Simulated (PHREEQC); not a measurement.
Predominance of Fe at 25 °C: total Fe 3e-06 mol/kgw, in an inert sodium salt; pH is set by adding NaOH or an inert acid, and the ionic strength runs from 0.010 to 0.15 mol/kgw over the map. No CO2 enters from the air. The second axis is log10 of total F in mol/kgw; Fe is present as Fe(3), under 0.21 atm of O2. Solids allowed: Goethite. Others were left out.  Each point names the form that holds most of the Fe.

All values are PHREEQC results (ion-association model, wateq4f.dat), not measurements.

```
log total F | pH from 1 to 13 in steps of 0.75
  -2.6 | 3 4 4 5 1 1 1 1 1 1 1 1 1 1 1 1 1
 -2.93 | 3 4 4 1 1 1 1 1 1 1 1 1 1 1 1 1 1
 -3.27 | 3 3 4 1 1 1 1 1 1 1 1 1 1 1 1 1 1
  -3.6 | 3 3 1 1 1 1 1 1 1 1 1 1 1 1 1 1 1
 -3.93 | 2 3 1 1 1 1 1 1 1 1 1 1 1 1 1 1 1
 -4.27 | 2 3 1 1 1 1 1 1 1 1 1 1 1 1 1 1 1
  -4.6 | 2 2 1 1 1 1 1 1 1 1 1 1 1 1 1 1 1
 -4.93 | 2 2 1 1 1 1 1 1 1 1 1 1 1 1 1 1 1
 -5.27 | 2 2 1 1 1 1 1 1 1 1 1 1 1 1 1 1 1
  -5.6 | 2 2 1 1 1 1 1 1 1 1 1 1 1 1 1 1 1
 -5.93 | 2 2 1 1 1 1 1 1 1 1 1 1 1 1 1 1 1
 -6.27 | 2 2 1 1 1 1 1 1 1 1 1 1 1 1 1 1 1
  -6.6 | 2 2 1 1 1 1 1 1 1 1 1 1 1 1 1 1 1
```

Key: 1 = Goethite (solid), 2 = Fe+3, 3 = FeF+2, 4 = FeF2+, 5 = FeF3 (aq).

Phases and species missing from the database can't appear, and slow reactions may keep a real system off this map. Fluoro complexes past AlF4- and FeF3 are missing from the database.
